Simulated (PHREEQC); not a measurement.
Na2CO3 is added in steps, without added water, to 1 kg of water holding 0.013 mol/kgw LiOH and 7.6e-07 mol/kgw H4SiO4, at 10 °C. O2 is buffered at 0.21 atm. CO2 from the air is kept out. The run lets SiO2(a), Nahcolite, Natron precipitate or redissolve, and no other solid.

Base run: PHREEQC, ion-association model, wateq4f.dat. Each further column changes one thing. The table gives pH.

```tsv
Na2CO3 added (mol)	base	H4SiO4 from 7.6e-07 to 7.6e-08 mol/kgw	LiOH from 0.013 to 0.0065 mol/kgw	LiOH replaced by LiBr at the same molality	no solid may form
0	12.60	12.60	12.31	7.26	12.60
0.005156	12.58	12.58	12.29	11.20	12.58
0.009281	12.57	12.57	12.28	11.31	12.57
0.01444	12.56	12.56	12.27	11.39	12.56
0.01856	12.55	12.55	12.26	11.43	12.55
0.02372	12.55	12.55	12.26	11.47	12.55
0.02784	12.54	12.54	12.25	11.49	12.54
0.033	12.54	12.54	12.25	11.52	12.54
```

At this temperature some constants are extrapolated from 25 °C, and those without enthalpy data are left unchanged.
